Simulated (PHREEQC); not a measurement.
Part of a PHREEQC output (ion-association model, wateq4f.dat) (species under 1e-09 mol/kgw left out):

```
Initial solution 1.

-----------------------------Solution composition------------------------------

	Elements           Molality       Moles

	Br                3.100e-03   3.100e-03
	Cl                4.000e-04   4.000e-04
	Cu(2)             3.100e-05   3.100e-05
	K                 3.100e-03   3.100e-03
	N(5)              6.200e-05   6.200e-05
	Pb                2.000e-04   2.000e-04

----------------------------Description of solution----------------------------

                                       pH  =   5.735      Charge balance
                                       pe  =   4.000
                        Activity of water  =   1.000
                 Ionic strength (mol/kgw)  =   3.739e-03
                       Mass of water (kg)  =   1.000e+00
                 Total alkalinity (eq/kg)  =   1.219e-18
                       Temperature (°C)  =  25.00
                  Electrical balance (eq)  =   1.012e-17
 Percent error, 100*(Cat-|An|)/(Cat+|An|)  =   0.00
                               Iterations  =   7
                                  Total H  = 1.110124e+02
                                  Total O  = 5.550640e+01

----------------------------Distribution of species----------------------------

                                               Log       Log       Log    mole V
   Species          Molality    Activity  Molality  Activity     Gamma  cm³/mol

   H+              1.957e-06   1.842e-06    -5.708    -5.735    -0.026      0.00
   OH-             5.812e-09   5.435e-09    -8.236    -8.265    -0.029     (0)
   H2O             5.551e+01   9.999e-01     1.744    -0.000     0.000     18.07
Br            3.100e-03
   Br-             3.076e-03   2.879e-03    -2.512    -2.541    -0.029     (0)
   PbBr+           2.393e-05   2.240e-05    -4.621    -4.650    -0.029     (0)
   PbBr2           3.013e-08   3.016e-08    -7.521    -7.521     0.000     (0)
Cl            4.000e-04
   Cl-             3.979e-04   3.721e-04    -3.400    -3.429    -0.029     (0)
   PbCl+           2.092e-06   1.958e-06    -5.679    -5.708    -0.029     (0)
   CuCl+           2.541e-08   2.377e-08    -7.595    -7.624    -0.029     (0)
   PbCl2           1.153e-09   1.154e-09    -8.938    -8.938     0.000     (0)
Cu(2)         3.100e-05
   Cu+2            3.067e-05   2.374e-05    -4.513    -4.625    -0.111     (0)
   Cu(OH)2         1.460e-07   1.462e-07    -6.836    -6.835     0.000     (0)
   CuOH+           1.377e-07   1.289e-07    -6.861    -6.890    -0.029     (0)
   CuCl+           2.541e-08   2.377e-08    -7.595    -7.624    -0.029     (0)
   Cu2(OH)2+2      9.474e-09   7.266e-09    -8.023    -8.139    -0.115     (0)
K             3.100e-03
   K+              3.100e-03   2.899e-03    -2.509    -2.538    -0.029     (0)
N(5)          6.200e-05
   NO3-            6.188e-05   5.783e-05    -4.208    -4.238    -0.029     (0)
   PbNO3+          1.208e-07   1.130e-07    -6.918    -6.947    -0.029     (0)
Pb            2.000e-04
   Pb+2            1.723e-04   1.321e-04    -3.764    -3.879    -0.115     (0)
   PbBr+           2.393e-05   2.240e-05    -4.621    -4.650    -0.029     (0)
   PbCl+           2.092e-06   1.958e-06    -5.679    -5.708    -0.029     (0)
   PbOH+           1.495e-06   1.399e-06    -5.825    -5.854    -0.029     (0)
   PbNO3+          1.208e-07   1.130e-07    -6.918    -6.947    -0.029     (0)
   PbBr2           3.013e-08   3.016e-08    -7.521    -7.521     0.000     (0)
   Pb2OH+3         7.519e-09   4.138e-09    -8.124    -8.383    -0.259     (0)
   PbCl2           1.153e-09   1.154e-09    -8.938    -8.938     0.000     (0)

------------------------------Saturation indices-------------------------------

  Phase               SI** log IAP   log K(298 K,   1 atm)

  Atacamite        -2.81      4.53    7.34  Cu2(OH)3Cl
  Cotunnite        -5.97    -10.74   -4.77  PbCl2
  Cu(OH)2          -1.80      6.84    8.64  Cu(OH)2
  Cu2(OH)3NO3      -5.52      3.72    9.24  Cu2(OH)3NO3
  H2(g)           -19.47    -22.62   -3.15  H2
  H2O(g)           -1.51     -0.00    1.51  H2O
  Litharge         -5.13      7.59   12.72  PbO
  Massicot         -5.32      7.59   12.91  PbO
  Melanothallite  -15.21    -11.48    3.73  CuCl2
  Minium          -31.45     42.24   73.69  Pb3O4
  O2(g)           -44.25    -47.14   -2.89  O2
  Pb(OH)2          -0.56      7.59    8.15  Pb(OH)2
  Pb2O(OH)2       -11.02     15.18   26.20  PbO:Pb(OH)2
  Pb2O3           -26.39     34.65   61.04  Pb2O3
  PbMetal         -16.15    -11.88    4.27  Pb
  PbO:0.3H2O       -5.39      7.59   12.98  PbO:0.33H2O
  Plattnerite     -22.24     27.06   49.30  PbO2
  Tenorite         -0.78      6.84    7.62  CuO

**For a gas, SI = log10(fugacity). Fugacity = pressure * phi / 1 atm.
  For ideal gases, phi = 1.
```

Task: What share of the Pb does its main species hold, and what mean charge does dissolved Pb carry?

Result: Pb+2 holds 86 % of the Pb; over all its species the charge per Pb is 1.86.

No solid was allowed to form. Complexes and solids missing from the database can't appear. Rows of some solids may be left out of the saturation table. The pe isn't typed and stays at its default of 4, so the indices of metals, sulfur and redox gases mean little.
